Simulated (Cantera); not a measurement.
A perfectly stirred reactor is fed with 8.98 % CH₄, 19.1 % O₂, 71.9 % N₂, at 5.00 bar; it is adiabatic with a 425 K inlet, and is followed from long to short residence time, starting on the burning branch (τ in s: 0.37, 0.12, 0.042, 0.014, 0.0047, 0.0016, 0.00054, 0.00018, 6.1e-05, 2e-05, 6.9e-06).

Detailed kinetics in Cantera: GRI-Mech 3.0 (53 species, 325 reactions).

x: mole fraction; the columns are a selection and need not sum to one.

| τ (s) | T (K) | x CH₄ | x O₂ | x N₂O | x C₂H₄ | x CH₂CO | x H₂O₂ | x HO₂ |
|---|---|---|---|---|---|---|---|---|
| 0.37 | 2275 | 2.95e-7 | 0.0119 | 4.05e-7 | 2.24e-12 | 7.22e-11 | 1.79e-7 | 1.74e-6 |
| 0.12 | 2276 | 8.88e-7 | 0.0122 | 4.17e-7 | 2.02e-11 | 2.26e-10 | 1.83e-7 | 1.80e-6 |
| 0.042 | 2275 | 2.42e-6 | 0.0127 | 4.33e-7 | 1.48e-10 | 6.82e-10 | 1.91e-7 | 1.92e-6 |
| 0.014 | 2270 | 6.64e-6 | 0.0133 | 4.59e-7 | 1.07e-9 | [?] | 2.05e-7 | 2.15e-6 |
| 0.0047 | 2257 | 1.68e-5 | 0.0142 | 5.07e-7 | 6.09e-9 | [?] | 2.36e-7 | 2.70e-6 |
| 0.0016 | 2230 | 3.85e-5 | 0.0158 | 5.67e-7 | 2.58e-8 | [?] | 2.98e-7 | 3.98e-6 |
| 0.00054 | 2186 | 8.55e-5 | 0.0182 | 5.97e-7 | 9.06e-8 | [?] | 4.10e-7 | 6.84e-6 |
| 0.00018 | 2121 | 0.000198 | 0.0218 | 5.72e-7 | 3.12e-7 | [?] | 5.89e-7 | 1.29e-5 |
| 6.1e-5 | 2031 | 0.000521 | 0.0275 | 5.07e-7 | 1.34e-6 | [?] | 8.63e-7 | 2.58e-5 |
| 2.0e-5 | 425 | 0.0898 | 0.191 | <1e-12 | <1e-12 | <1e-12 | <1e-12 | <1e-12 |
| 6.9e-6 | 425 | 0.0898 | 0.191 | <1e-12 | <1e-12 | <1e-12 | <1e-12 | <1e-12 |

Q: Complete the blanks.

A: 
- 0.014, x CH₂CO: 2.36e-9
- 0.0047, x CH₂CO: 8.80e-9
- 0.0016, x CH₂CO: 3.19e-8
- 0.00054, x CH₂CO: 1.06e-7
- 0.00018, x CH₂CO: 3.40e-7
- 6.1e-5, x CH₂CO: 1.25e-6
